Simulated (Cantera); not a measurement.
Reactions in the system N-O-Zr

Source: NASA polynomial tables (part measured, part estimated), evaluated in Cantera. Values are per mole of reaction as written; species without (g) are pure solids or liquids, kept so even where they would boil at 1 bar. ZrN: taken at fixed stoichiometry.

3 ZrO2(g) + 2 N2O(g) ⇌ 4 NO2(g) + 3 Zr

```
T (K)  ΔH° (kJ)  ΔS° (J/K)  ΔG° (kJ)  log10 K  condensed phases
-----  --------  ---------  --------  -------  ----------------
673       835.2     -177.6     954.7   -74.10             Zr(α)
773       836.7     -175.5     972.4   -65.71             Zr(α)
873       838.6     -173.3     989.8   -59.22             Zr(α)
973       840.8     -170.8    1007.0   -54.06             Zr(α)
1073      843.5     -168.2    1024.0   -49.85             Zr(α)
1173      858.2     -155.2    1040.2   -46.32             Zr(β)
1273      860.1     -153.6    1055.7   -43.32             Zr(β)
1373      862.2     -152.0    1071.0   -40.74             Zr(β)
1473      864.5     -150.4    1086.1   -38.51             Zr(β)
1573      867.1     -148.8    1101.0   -36.56             Zr(β)
```

ZrN + NO2(g) ⇌ ZrO2(g) + 2 N(g)

| T (K) | ΔH° (kJ) | ΔS° (J/K) | ΔG° (kJ) | log10 K |
|---|---|---|---|---|
| 673 | 991.5 | 304.7 | 786.4 | -61.04 |
| 773 | 991.2 | 304.2 | 756.0 | -51.08 |
| 873 | 990.7 | 303.7 | 725.6 | -43.41 |
| 973 | 990.0 | 303.0 | 695.3 | -37.32 |
| 1073 | 989.2 | 302.2 | 665.0 | -32.37 |
| 1173 | 988.3 | 301.3 | 634.8 | -28.27 |
| 1273 | 987.2 | 300.4 | 604.7 | -24.81 |
| 1373 | 986.0 | 299.5 | 574.7 | -21.87 |
| 1473 | 984.7 | 298.6 | 544.8 | -19.32 |
| 1573 | 983.3 | 297.7 | 515.0 | -17.10 |
